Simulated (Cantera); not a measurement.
A closed system holds: 1 mol (CH3)2SiCl2, 45 mol H2.

Cantera equilibrium calculation (NASA polynomials, part measured and part estimated; ideal gas, pure solids and liquids). Candidate condensed phases: C, C6H6, C7H8, C8H18, Si, SiC; 109 gas species. The feed counts by its element totals alone. The tables' values for SiCl3 are old estimates. Rates play no part.

Q: What condenses at these points (T in K, P in Pa): (1850, 270); (1450, 37000); (1950, 1900); (2150, 100); (1550, 5200)?

A: 
```json
[
 {"T (K)": "1850", "P in Pa": "270", "condensed phases": "C + SiC", "Si condensed (%)": "98.8"},
 {"T (K)": "1450", "P in Pa": "37000", "condensed phases": "C + SiC", "Si condensed (%)": "99.8"},
 {"T (K)": "1950", "P in Pa": "1900", "condensed phases": "C + SiC", "Si condensed (%)": "98.6"},
 {"T (K)": "2150", "P in Pa": "100", "condensed phases": "C", "Si condensed (%)": "0.0"},
 {"T (K)": "1550", "P in Pa": "5200", "condensed phases": "C + SiC", "Si condensed (%)": "99.7"}
]
```
